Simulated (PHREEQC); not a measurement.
Part of a PHREEQC output (ion-association model, phreeqc.dat) (species under 1e-09 mol/kgw left out):

```
Initial solution 1.

-----------------------------Solution composition------------------------------

	Elements           Molality       Moles

	C(4)              1.100e-03   1.100e-03
	K                 2.251e-03   2.251e-03
	P                 5.100e-05   5.100e-05
	Si                3.600e-05   3.600e-05

----------------------------Description of solution----------------------------

                                       pH  =   9.268      Charge balance
                                       pe  =   4.000
    Specific Conductance (µS/cm,  93°C)  = 1142
                        Density (g/cm³)  =   0.96340
                               Volume (L)  =   1.03817
                        Activity of water  =   1.000
                 Ionic strength (mol/kgw)  =   2.455e-03
                       Mass of water (kg)  =   1.000e+00
                 Total alkalinity (eq/kg)  =   2.200e-03
                       Total CO2 (mol/kg)  =   1.100e-03
                       Temperature (°C)  =  93.00
                  Electrical balance (eq)  =  -1.945e-15
 Percent error, 100*(Cat-|An|)/(Cat+|An|)  =  -0.00
                               Iterations  =   9
                                  Total H  = 1.110144e+02
                                  Total O  = 5.551074e+01

----------------------------Distribution of species----------------------------

                                               Log       Log       Log    mole V
   Species          Molality    Activity  Molality  Activity     Gamma  cm³/mol

   OH-             8.762e-04   8.223e-04    -3.057    -3.085    -0.028     -5.36
   H2O             5.551e+01   9.999e-01     1.744    -0.000     0.000     18.70
C(4)          1.100e-03
   HCO3-           9.460e-04   8.894e-04    -3.024    -3.051    -0.027     25.08
   CO3-2           1.529e-04   1.195e-04    -3.816    -3.923    -0.107    -11.98
   CO2             1.182e-06   1.182e-06    -5.927    -5.927     0.000     38.33
K             2.251e-03
   K+              2.251e-03   2.113e-03    -2.648    -2.675    -0.028     10.03
   KHPO4-          1.722e-07   1.619e-07    -6.764    -6.791    -0.027     34.74
P             5.100e-05
   HPO4-2          5.039e-05   3.932e-05    -4.298    -4.405    -0.108      1.17
   H2PO4-          2.663e-07   2.504e-07    -6.575    -6.601    -0.027     30.67
   PO4-3           1.752e-07   9.937e-08    -6.757    -7.003    -0.246    -33.64
   KHPO4-          1.722e-07   1.619e-07    -6.764    -6.791    -0.027     34.74
Si            3.600e-05
   H3SiO4-         2.110e-05   1.981e-05    -4.676    -4.703    -0.027     26.78
   H4SiO4          1.484e-05   1.484e-05    -4.829    -4.828     0.000     49.00
   H2SiO4-2        6.215e-08   4.857e-08    -7.207    -7.314    -0.107     (0)

------------------------------Saturation indices-------------------------------

  Phase               SI** log IAP   log K(366 K,   1 atm)

  Chalcedony       -1.92     -4.83   -2.91  SiO2
  CO2(g)           -3.97     -5.93   -1.95  CO2
  H2(g)           -26.81    -29.93   -3.11  H2
  H2O(g)           -0.12     -0.00    0.12  H2O
  O2(g)           -11.54    -14.66   -3.11  O2
  Quartz           -1.66     -4.83   -3.17  SiO2
  SiO2(a)          -2.57     -4.83   -2.26  SiO2

**For a gas, SI = log10(fugacity). Fugacity = pressure * phi / 1 atm.
  For ideal gases, phi = 1.
```

Q: What share of the C does its main species hold, and what mean charge does dissolved C carry?

A: HCO3- holds 86 % of the C; over all its species the charge per C is -1.14.

This is a speciation only: nothing precipitates in the calculation. Away from 25 °C the constants follow the database's enthalpies or fits; those with neither stay at their 25 °C values. Rows of some solids may be left out of the saturation table. The pe isn't typed and stays at its default of 4, so the indices of metals, sulfur and redox gases mean little. Solids whose constants lack an enthalpy keep their 25 °C log K in the table.
